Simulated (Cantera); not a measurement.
A perfectly stirred reactor is fed with C₂H₄ : O₂ : N₂ = 0.0032 : 0.028 : 1 (molar parts), equivalence ratio 0.34, at 7500 Torr; it is held at 1550 K, and followed from long to short residence time.

Cantera simulation using GRI-Mech 3.0 (53 species, 325 reactions); the numbers are that mechanism's predictions, not measurements. GRI-Mech 3.0 was tuned for natural gas; its chemistry of ethylene as a main component is partial and can be far from experiment.

Task: What does this change do: C2H4 0.0032 to 0.013 parts?

Result: 
```csv
quantity,before,after
x(C₂H₄) at τ = 12.0 s,6.48e-8,9.68e-6
x(O₂) at τ = 12.0 s,0.0178,2.84e-5
x(CH₂CO) at τ = 12.0 s,2.26e-8,7.13e-7
x(C₂H) at τ = 12.0 s,1.63e-12,2.51e-10
x(H₂O) at τ = 12.0 s,0.00620,0.0178
x(C₂H₄) at τ = 71.0 ms,2.29e-6,0.000106
x(O₂) at τ = 71.0 ms,0.0179,0.000521
x(CH₂CO) at τ = 71.0 ms,1.18e-6,1.98e-5
x(C₂H) at τ = 71.0 ms,6.99e-11,4.54e-9
x(H₂O) at τ = 71.0 ms,0.00618,0.0185
```
The temperature is held fixed by assumption; the heat of reaction is taken as removed at once.

Task: What does this change do: pressure from 7500 Torr to 750 Torr?

Result: 
```tsv
quantity	before	after
x(C₂H₄) at τ = 12.0 s	6.48e-8	1.46e-7
x(O₂) at τ = 12.0 s	0.0178	0.0178
x(CH₂CO) at τ = 12.0 s	2.26e-8	5.27e-8
x(C₂H) at τ = 12.0 s	1.63e-12	7.74e-12
x(H₂O) at τ = 12.0 s	0.00620	0.00619
x(C₂H₄) at τ = 71.0 ms	2.29e-6	2.26e-6
x(O₂) at τ = 71.0 ms	0.0179	0.0179
x(CH₂CO) at τ = 71.0 ms	1.18e-6	1.56e-6
x(C₂H) at τ = 71.0 ms	6.99e-11	1.43e-10
x(H₂O) at τ = 71.0 ms	0.00618	0.00607
```
